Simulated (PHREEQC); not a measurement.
PHREEQC input (ion-association model, phreeqc.dat):

```
SOLUTION 1
  temp 25
  units mol/kgw
  pH 7 charge
  Na 0.2
  Si 0.00038
  K 0.00127
  P 0.00017
END
```

Output (species under 1e-10 mol/kgw left out):

```
Initial solution 1.

-----------------------------Solution composition------------------------------

	Elements           Molality       Moles

	K                 1.270e-03   1.270e-03
	Na                2.000e-01   2.000e-01
	P                 1.700e-04   1.700e-04
	Si                3.800e-04   3.800e-04

----------------------------Description of solution----------------------------

                                       pH  =  13.148      Charge balance
                                       pe  =   4.000
    Specific Conductance (µS/cm,  25°C)  = 39160
                        Density (g/cm³)  =   1.00600
                               Volume (L)  =   1.00209
                        Activity of water  =   0.993
                 Ionic strength (mol/kgw)  =   2.020e-01
                       Mass of water (kg)  =   1.000e+00
                 Total alkalinity (eq/kg)  =   2.011e-01
                       Temperature (°C)  =  25.00
                  Electrical balance (eq)  =  -4.726e-16
 Percent error, 100*(Cat-|An|)/(Cat+|An|)  =  -0.00
                               Iterations  =  11
                                  Total H  = 1.112134e+02
                                  Total O  = 5.570854e+01

----------------------------Distribution of species----------------------------

                                               Log       Log       Log    mole V
   Species          Molality    Activity  Molality  Activity     Gamma  cm³/mol

   OH-             2.001e-01   1.413e-01    -0.699    -0.850    -0.151     -3.49
   H2O             5.551e+01   9.932e-01     1.744    -0.003     0.000     18.07
K             1.270e-03
   K+              1.270e-03   9.030e-04    -2.896    -3.044    -0.148      9.34
   KHPO4-          3.104e-09   2.314e-09    -8.508    -8.636    -0.128     38.73
Na            2.000e-01
   Na+             2.000e-01   1.495e-01    -0.699    -0.825    -0.126     -0.93
   NaHPO4-         5.137e-07   3.830e-07    -6.289    -6.417    -0.128     47.98
P             1.700e-04
   PO4-3           1.651e-04   8.327e-06    -3.782    -5.079    -1.297    -19.89
   HPO4-2          4.427e-06   1.314e-06    -5.354    -5.881    -0.528      8.29
   NaHPO4-         5.137e-07   3.830e-07    -6.289    -6.417    -0.128     47.98
   KHPO4-          3.104e-09   2.314e-09    -8.508    -8.636    -0.128     38.73
Si            3.800e-04
   H2SiO4-2        2.620e-04   8.093e-05    -3.582    -4.092    -0.510     (0)
   H3SiO4-         1.180e-04   8.464e-05    -3.928    -4.072    -0.144     28.37
   H4SiO4          3.898e-08   4.084e-08    -7.409    -7.389     0.020     52.08

------------------------------Saturation indices-------------------------------

  Phase               SI** log IAP   log K(298 K,   1 atm)

  Chalcedony       -3.83     -7.38   -3.55  SiO2
  H2(g)           -34.34    -37.45   -3.10  H2
  H2O(g)           -1.51     -0.00    1.50  H2O
  O2(g)           -14.60    -17.49   -2.89  O2
  Quartz           -3.40     -7.38   -3.98  SiO2
  SiO2(a)          -4.67     -7.38   -2.71  SiO2

**For a gas, SI = log10(fugacity). Fugacity = pressure * phi / 1 atm.
  For ideal gases, phi = 1.
```

Precipitation was switched off in this run. Complexes and solids missing from the database can't appear. Rows of some solids may be left out of the saturation table. The pe isn't typed and stays at its default of 4, so the indices of metals, sulfur and redox gases mean little.
